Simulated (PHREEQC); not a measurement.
Synthetic water in mmol/kgw, 95 °C, pH 6.43:

```csv
constituent,mmol/kgw
Na,34.9
K,25.3
Ca,6.64
Mg,4.1
Cl,78.6
S(6),0.64
Alkalinity (meq/kgw),0.35
Ba,0.02
Si,0.0332
Li,0.0114
Fe(2),0.731
```

Valence states are taken as typed.

All values are PHREEQC results (ion-association model, phreeqc.dat), not measurements.

The ionic strength is 0.0926 mol/kgw and the specific conductance comes out as 26100 µS/cm. The density is 0.965 g/cm³. The charge-balance error comes out as 1.8 %.

```json
[
 {"species": "Cl-", "molality": "0.0786", "activity": "0.0583", "log γ": "-0.129"},
 {"species": "Na+", "molality": "0.0349", "activity": "0.0265", "log γ": "-0.119"},
 {"species": "K+", "molality": "0.0253", "activity": "0.0187", "log γ": "-0.131"},
 {"species": "Ca+2", "molality": "0.00656", "activity": "0.00228", "log γ": "-0.459"},
 {"species": "Mg+2", "molality": "0.00393", "activity": "0.00143", "log γ": "-0.441"},
 {"species": "Fe+2", "molality": "0.000667", "activity": "0.000240", "log γ": "-0.444"},
 {"species": "SO4-2", "molality": "0.000329", "activity": "0.000109", "log γ": "-0.478"},
 {"species": "HCO3-", "molality": "0.000289", "activity": "0.000222", "log γ": "-0.116"},
 {"species": "CO2", "molality": "0.000204", "activity": "0.000208", "log γ": "0.009"},
 {"species": "MgSO4", "molality": "0.000154", "activity": "0.000157", "log γ": "0.009"},
 {"species": "CaSO4", "molality": "6.63e-5", "activity": "6.77e-5", "log γ": "0.009"},
 {"species": "KSO4-", "molality": "5.03e-5", "activity": "3.86e-5", "log γ": "-0.116"},
 {"species": "H4SiO4", "molality": "3.31e-5", "activity": "3.38e-5", "log γ": "0.009"},
 {"species": "NaSO4-", "molality": "2.71e-5", "activity": "2.08e-5", "log γ": "-0.116"},
 {"species": "FeCl+", "molality": "2.56e-5", "activity": "1.93e-5", "log γ": "-0.122"}
]
```

Precipitation was switched off in this run. The solution is supersaturated, for example in Barite, Siderite, so a real one may precipitate; this is no full list. Away from 25 °C the constants follow the database's enthalpies or fits; those with neither stay at their 25 °C values.
